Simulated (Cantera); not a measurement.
A perfectly stirred reactor is fed with C2H4 : O2 : N2 = 1 : 6.12 : 23 (molar parts), at 1000000 Pa; it is adiabatic with a 725 K inlet, and is followed from long to short residence time, starting on the burning branch (τ in s: 0.059, 0.023, 0.009, 0.0035, 0.0014, 0.00054, 0.00021, 8.2e-05, 3.2e-05).

Model: GRI-Mech 3.0 (53 species, 325 reactions), integrated in Cantera. GRI-Mech 3.0 was tuned for natural gas; its chemistry of ethylene as a main component is partial and can be far from experiment.

### Question
What does this change do: pressure from 1000000 Pa to 110000 Pa?

### Answer
```tsv
quantity	before	after
blow-out, bracketed by the residence times tried	burning at 32.0 µs, the shortest tried	burning at 82.0 µs, out at 32.0 µs
x(C2H4) at τ = 59.0 ms	1.73e-6	4.04e-6
x(O2) at τ = 59.0 ms	0.103	0.103
x(C2H) at τ = 59.0 ms	7.70e-10	2.81e-9
x(CO) at τ = 59.0 ms	0.000118	0.000675
x(HCO) at τ = 59.0 ms	1.71e-9	1.63e-8
x(C2H4) at τ = 1.40 ms	2.77e-5	3.59e-5
x(O2) at τ = 1.40 ms	0.104	0.104
x(C2H) at τ = 1.40 ms	1.25e-8	1.71e-8
x(CO) at τ = 1.40 ms	0.00143	0.00609
x(HCO) at τ = 1.40 ms	7.86e-8	9.02e-7
```

### Question
What does this change do: pressure from 1000000 Pa to 101000 Pa?

### Answer
```
quantity                                                                          before                               after
------------------------------------------------  --------------------------------------  ----------------------------------
blow-out, bracketed by the residence times tried  burning at 32.0 µs, the shortest tried  burning at 82.0 µs, out at 32.0 µs
x(C2H4) at τ = 59.0 ms                                                           1.73e-6                             4.10e-6
x(O2) at τ = 59.0 ms                                                               0.103                               0.103
x(C2H) at τ = 59.0 ms                                                           7.70e-10                             2.87e-9
x(CO) at τ = 59.0 ms                                                            0.000118                            0.000730
x(HCO) at τ = 59.0 ms                                                            1.71e-9                             1.79e-8
x(C2H4) at τ = 1.40 ms                                                           2.77e-5                             3.65e-5
x(O2) at τ = 1.40 ms                                                               0.104                               0.104
x(C2H) at τ = 1.40 ms                                                            1.25e-8                             1.70e-8
x(CO) at τ = 1.40 ms                                                             0.00143                             0.00644
x(HCO) at τ = 1.40 ms                                                            7.86e-8                             9.84e-7
```
